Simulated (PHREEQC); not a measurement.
Make-up at 18 °C: 0.013 mol/kgw HF, 2.7e-05 mol/kgw NH4HF2 and 1.7e-05 mol/kgw H3PO4. It is in equilibrium with CO2 at log p = -3.4 (atm). Otherwise closed; pH follows from the charge balance.

Equilibrium calculation in PHREEQC: ion-association model, phreeqc.dat.

No solid was allowed to form.

### Question
What pH, ionic strength does the model give?

### Answer
pH 2.55; ionic strength 0.00298 mol/kgw.

### Question
In which forms is P present?

### Answer
H2PO4- 74 %, H3PO4 26 % of the P.
